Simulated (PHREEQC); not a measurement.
PHREEQC input (ion-association model, wateq4f.dat):

```
SOLUTION_MASTER_SPECIES
  An  An-  0  An  62.0  # stands for a non-complexing anion
SOLUTION_SPECIES
  An- = An-
    -log_k 0
    -gamma 3.0 0
PHASES
  Fix_H+
    H+ = H+
    -log_k 0
SOLUTION 1
  temp 25
  units mmol/kgw
  pH 7 charge
  Cl 0.00858
  Cd 0.00049
  Ni 0.0038
  Na 50
  An 50
END
SELECTED_OUTPUT 1
  -reset false
  -pH true
  -pe true
  -ionic_strength true
  -water true
  -totals Cd Cl Na Ni
  -molalities Hfo_wOH Hfo_wOH2+ Hfo_wO- Hfo_sOH Hfo_sOH2+ Hfo_sO- Hfo_sONi+ Hfo_wONi+ Hfo_sOCd+ Hfo_wOCd+
  -saturation_indices Cd(OH)2 CdOHCl Ni(OH)2 Halite
USER_PUNCH 1
  -headings sigma psi
  10 PUNCH EDL("sigma", "Hfo"), EDL("psi", "Hfo")
PRINT
  -reset false
USE solution 1
SURFACE 1
  Hfo_wOH 0.000337079 600 0.15
  Hfo_sOH 8.42697e-06
EQUILIBRIUM_PHASES 1
  Fix_H+ -4 HAn 10
    -force_equality true
  O2(g) -0.68 10
END
# ... the last block is repeated for the other 12 points of pH, with NaOH or the acid as the point needs
```

Selected output (columns that matter, 13 of 13 rows; pH added in front):

```
pH	mu	Cd	Na	Ni	m_Hfo_wOH	m_Hfo_wOH2+	m_Hfo_wO-	m_Hfo_sOH	si_Cd(OH)2	si_CdOHCl	si_Ni(OH)2	si_Halite	sigma	psi
4	0.050267	4.8998e-07	0.05	3.7999e-06	6.8855e-05	0.00026782	4.0554e-07	1.7213e-06	-12.304	-11.33	-8.5646	-8.1243	0.29387	0.15973
4.5	0.050161	4.8981e-07	0.05	3.7988e-06	0.00011729	0.00021835	1.4432e-06	2.9317e-06	-11.304	-10.83	-7.5645	-8.1241	0.23837	0.14908
5	0.050109	4.8857e-07	0.05	3.7908e-06	0.00016517	0.00016819	3.716e-06	4.1244e-06	-10.305	-10.331	-6.5652	-8.1241	0.18076	0.135
5.5	0.050077	4.7955e-07	0.05	3.733e-06	0.00020378	0.00012573	7.5662e-06	5.0499e-06	-9.3132	-9.839	-5.5718	-8.124	0.12991	0.1183
6	0.050054	4.2436e-07	0.05	3.3698e-06	0.00023044	9.3625e-05	1.2993e-05	5.439e-06	-8.3663	-9.3921	-4.6163	-8.124	0.089022	0.099451
6.5	0.050034	2.4824e-07	0.05	2.0996e-06	0.00024651	7.079e-05	1.9665e-05	4.8279e-06	-7.5991	-9.1249	-3.8218	-8.124	0.057969	0.078788
7	0.050019	7.0646e-08	0.05	6.3362e-07	0.00025462	5.5364e-05	2.6826e-05	3.8638e-06	-7.145	-9.1708	-3.3422	-8.1239	0.034905	0.056356
7.5	0.050008	1.0907e-08	0.05	9.9528e-08	0.00025778	4.5469e-05	3.348e-05	3.5173e-06	-6.9568	-9.4826	-3.1468	-8.1239	0.01751	0.032154
8	0.050008	1.3371e-09	0.050007	1.226e-08	0.00025847	3.8625e-05	3.9623e-05	3.4633e-06	-6.8697	-9.8955	-3.0587	-8.1239	0.0035002	0.006835
8.5	0.050017	1.5914e-10	0.050022	1.4745e-09	0.00025762	3.2933e-05	4.6165e-05	3.4441e-06	-6.7985	-10.324	-2.9873	-8.1237	-0.0097788	-0.018732
9	0.050033	1.9877e-11	0.050044	1.9445e-10	0.00025486	2.725e-05	5.4606e-05	3.4063e-06	-6.716	-10.742	-2.9048	-8.1236	-0.025122	-0.04372
9.5	0.050069	2.8508e-12	0.05009	3.815e-11	0.0002486	2.1138e-05	6.698e-05	3.3225e-06	-6.6057	-11.131	-2.7945	-8.1232	-0.045207	-0.067412
10	0.050166	5.77e-13	0.050199	2.1563e-11	0.00023607	1.4886e-05	8.5762e-05	3.155e-06	-6.4534	-11.479	-2.6422	-8.1224	-0.072406	-0.08931
```

Species that the database lacks are ignored.
